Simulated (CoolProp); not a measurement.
A single-stage vapour-compression cycle with isopentane: evaporating at 319.15 K (dew point), condensing at 382.15 K (bubble point), superheat 2 K, subcooling 5 K, compressor efficiency 0.9, no pressure losses. Each further row changes one setting.

Computed with CoolProp (reference Helmholtz-energy equation of state, Lemmon 2006). It is a short technical equation, of lower accuracy than the large ones.

```csv
case,cooling COP,pressure ratio,discharge temperature (K),refrigerating effect (kJ/kg),volumetric capacity (kJ/m³)
as stated,3.15,4.78,382.1,183,964
evaporating temperature 324.15 K,3.61,4.12,382.1,191,1160
condensing temperature 377.15 K,3.61,4.31,377.2,197,1040
subcooling 10 K,3.39,4.78,382.1,197,1040
superheat 12 K,3.27,4.78,382.1,201,1020
compressor efficiency 0.8,2.80,4.78,382.1,183,964
```

The compression ends wet for: as stated; evaporating temperature 324.15 K; condensing temperature 377.15 K; subcooling 10 K; superheat 12 K; compressor efficiency 0.8.
